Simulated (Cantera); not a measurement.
# Metals in furnace atmospheres: Ti + CO2 + N2

A closed system holds: 1 mol Ti, 0.049 mol CO2, 2.8 mol N2, at 1.00 Torr.

These are equilibrium values from Cantera (NASA tables, ideal gas, pure condensed phases), not measurements of a reactor. Candidate condensed phases: C, Ti, TiC, TiN, TiO, TiO2, Ti2O3, Ti3O5, Ti4O7; 27 gas species. Mutual solubility and eutectic melting of coexisting phases are not modelled. TiN: taken at fixed stoichiometry. Condensed phases not in the tables: Magnéli phases beyond Ti4O7. The numbers say what is thermodynamically allowed, not how fast it happens.

From 352 °C to 652 °C the condensed part is C(graphite) + TiN(s) + TiO2(rutile). From 752 °C to 852 °C the condensed part is TiN(s) + Ti4O7(s). From 952 °C to 1152 °C the condensed part is TiN(s) + Ti3O5(s). From 1252 °C to 1552 °C the condensed part is TiN(s) + Ti2O3(s).

| T (°C) | x N2 | x CO | x TiO | x CO2 | x TiO2 | x Ti | n C(graphite) | n TiN(s) | n TiO2(rutile) | n Ti4O7(s) | n Ti3O5(s) | n Ti2O3(s) |
|---|---|---|---|---|---|---|---|---|---|---|---|---|
| 352 | 1.00 | 1.08e-7 | <1e-12 | 2.25e-12 | <1e-12 | <1e-12 | 0.0490 | 0.951 | 0.0490 | 0 | 0 | 0 |
| 452 | 1.000 | 1.79e-5 | <1e-12 | 6.21e-10 | <1e-12 | <1e-12 | 0.0490 | 0.951 | 0.0490 | 0 | 0 | 0 |
| 552 | 0.999 | 0.000849 | <1e-12 | 4.33e-8 | <1e-12 | <1e-12 | 0.0470 | 0.952 | 0.0480 | 0 | 0 | 0 |
| 652 | 0.983 | 0.0172 | <1e-12 | 1.18e-6 | <1e-12 | <1e-12 | 0.00851 | 0.971 | 0.0288 | 0 | 0 | 0 |
| 752 | 0.979 | 0.0207 | <1e-12 | 1.71e-6 | <1e-12 | <1e-12 | 0 | 0.972 | 0 | 0.00700 | 0 | 0 |
| 852 | 0.979 | 0.0207 | <1e-12 | 1.86e-6 | <1e-12 | <1e-12 | 0 | 0.972 | 0 | 0.00700 | 0 | 0 |
| 952 | 0.979 | 0.0207 | <1e-12 | 1.95e-6 | <1e-12 | <1e-12 | 0 | 0.971 | 0 | 0 | 0.00980 | 0 |
| 1052 | 0.979 | 0.0207 | 1.17e-12 | 1.99e-6 | <1e-12 | <1e-12 | 0 | 0.971 | 0 | 0 | 0.00980 | 0 |
| 1152 | 0.979 | 0.0207 | 7.86e-11 | 2.02e-6 | 1.81e-11 | <1e-12 | 0 | 0.971 | 0 | 0 | 0.00980 | 0 |
| 1252 | 0.979 | 0.0207 | 2.87e-9 | 1.95e-6 | 4.13e-10 | 9.56e-12 | 0 | 0.967 | 0 | 0 | 0 | 0.0163 |
| 1352 | 0.979 | 0.0207 | 6.59e-8 | 1.89e-6 | 6.23e-9 | 4.53e-10 | 0 | 0.967 | 0 | 0 | 0 | 0.0163 |
| 1452 | 0.979 | 0.0207 | 1.04e-6 | 1.83e-6 | 6.78e-8 | 1.36e-8 | 0 | 0.967 | 0 | 0 | 0 | 0.0163 |
| 1552 | 0.979 | 0.0207 | 1.21e-5 | 1.78e-6 | 5.61e-7 | 2.80e-7 | 0 | 0.967 | 0 | 0 | 0 | 0.0163 |
x: gas mole fraction; n: condensed amount in mol.
